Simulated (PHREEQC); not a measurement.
Predominance of Mn at 25 °C: total Mn 3e-07 mol/kgw, in an inert sodium salt; pH is set by adding NaOH or an inert acid, and the ionic strength runs from 0.0010 to 0.14 mol/kgw over the map. No CO2 enters from the air. The second axis is pe, inside the stability field of water, with full redox equilibrium. Only these solids could form: Pyrochroite, Pyrolusite, Manganite, Hausmannite, Bixbyite.  Each point names the form that holds most of the Mn.

Equilibrium calculation in PHREEQC: ion-association model, wateq4f.dat.

Task: At pe = 2, how does the predominant form change with pH (grid from 1 to 13, step 1)?

Result: Mn+2 at pH 1 to 9; Hausmannite (solid) at pH 10 to 12; Bixbyite (solid) at pH 13.

Task: At pe = -10, how does the predominant form change with pH (grid from 11 to 13, step 1)?

Result: MnOH+ at pH 11; Pyrochroite (solid) at pH 12; Mn(OH)3- at pH 13.

Phases and species missing from the database can't appear, and slow reactions may keep a real system off this map.
